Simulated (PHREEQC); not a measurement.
Part of a PHREEQC output (ion-association model, phreeqc.dat) (species under 1e-09 mol/kgw left out):

```
Initial solution 1.

-----------------------------Solution composition------------------------------

	Elements           Molality       Moles

	Cu(2)             2.100e-02   2.100e-02
	Mn(2)             2.100e-04   2.100e-04
	S(6)              5.221e-02   5.221e-02

----------------------------Description of solution----------------------------

                                       pH  =   1.486      Charge balance
                                       pe  =   4.000
    Specific Conductance (µS/cm,   5°C)  = 9362
                        Density (g/cm³)  =   1.00554
                               Volume (L)  =   1.00088
                        Activity of water  =   0.998
                 Ionic strength (mol/kgw)  =   1.014e-01
                       Mass of water (kg)  =   1.000e+00
                 Total alkalinity (eq/kg)  =  -6.200e-02
                       Temperature (°C)  =   5.00
                  Electrical balance (eq)  =   1.289e-13
 Percent error, 100*(Cat-|An|)/(Cat+|An|)  =   0.00
                               Iterations  =   8
                                  Total H  = 1.110744e+02
                                  Total O  = 5.571506e+01

----------------------------Distribution of species----------------------------

                                               Log       Log       Log    mole V
   Species          Molality    Activity  Molality  Activity     Gamma  cm³/mol

   H+              3.942e-02   3.268e-02    -1.404    -1.486    -0.081      0.00
   H2O             5.551e+01   9.982e-01     1.744    -0.001     0.000     18.02
Cu(2)         2.100e-02
   Cu+2            1.325e-02   5.419e-03    -1.878    -2.266    -0.388    -26.06
   CuSO4           7.752e-03   7.936e-03    -2.111    -2.100     0.010      9.62
   CuOH+           2.139e-09   1.655e-09    -8.670    -8.781    -0.111     (0)
Mn(2)         2.100e-04
   Mn+2            1.508e-04   6.168e-05    -3.822    -4.210    -0.388    -18.93
   MnSO4           5.921e-05   6.061e-05    -4.228    -4.217     0.010     34.89
S(6)          5.221e-02
   HSO4-           2.258e-02   1.776e-02    -1.646    -1.751    -0.104     38.42
   SO4-2           2.182e-02   8.317e-03    -1.661    -2.080    -0.419     11.18
   CuSO4           7.752e-03   7.936e-03    -2.111    -2.100     0.010      9.62
   MnSO4           5.921e-05   6.061e-05    -4.228    -4.217     0.010     34.89

------------------------------Saturation indices-------------------------------

  Phase               SI** log IAP   log K(278 K,   1 atm)

  H2(g)           -10.99    -14.03   -3.03  H2
  H2O(g)           -2.06     -0.00    2.06  H2O
  Hausmannite     -59.08      7.25   66.33  Mn3O4
  Manganite       -21.09      4.25   25.34  MnOOH
  O2(g)           -68.53    -71.24   -2.71  O2
  Pyrochroite     -16.44     -1.24   15.20  Mn(OH)2
  Pyrolusite      -35.08      9.73   44.81  MnO2:H2O

**For a gas, SI = log10(fugacity). Fugacity = pressure * phi / 1 atm.
  For ideal gases, phi = 1.
```

### Question
What share of the Cu does its main species hold, and what mean charge does dissolved Cu carry?

### Answer
Cu+2 holds 63 % of the Cu; over all its species the charge per Cu is 1.26.

This is a speciation only: nothing precipitates in the calculation. At this temperature some constants are extrapolated from 25 °C, and those without enthalpy data are left unchanged. Rows of some solids may be left out of the saturation table. The pe isn't typed and stays at its default of 4, so the indices of metals, sulfur and redox gases mean little. Solids whose constants lack an enthalpy keep their 25 °C log K in the table.
